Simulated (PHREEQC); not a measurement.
Arsenic or selenium liquor

Solution (25 °C): 0.047 mol/kgw H3AsO3 and 0.27 mol/kgw NH3. Closed to the air; pH follows from the charge balance.

Model: ion-association model, wateq4f.dat, run in PHREEQC.

No solid was allowed to form.

Predict the pH, ionic strength.

pH 10.05; ionic strength 0.0427 mol/kgw.

In which forms is As present?

H2AsO3- 91 %, H3AsO3 9.4 % of the As.
